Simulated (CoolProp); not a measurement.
A single-stage vapour-compression cycle with R1234ze(E): evaporating at 249.15 K (dew point), condensing at 293.15 K (bubble point), superheat 2 K, subcooling 2 K, compressor efficiency 0.8, no pressure losses. Each further row changes one setting.

Model: reference Helmholtz-energy equation of state, Thol 2016, in CoolProp.

```tsv
case	cooling COP	pressure ratio	discharge temperature (K)	refrigerating effect (kJ/kg)	volumetric capacity (kJ/m³)
as stated	3.75	5.28	303.7	145	663
evaporating temperature 254.15 K	4.43	4.22	302.1	148	838
condensing temperature 288.15 K	4.36	4.50	298.3	152	695
subcooling 7 K	3.93	5.28	303.7	152	695
superheat 12 K	3.79	5.28	314.1	153	671
compressor efficiency 0.7	3.29	5.28	309.4	145	663
```
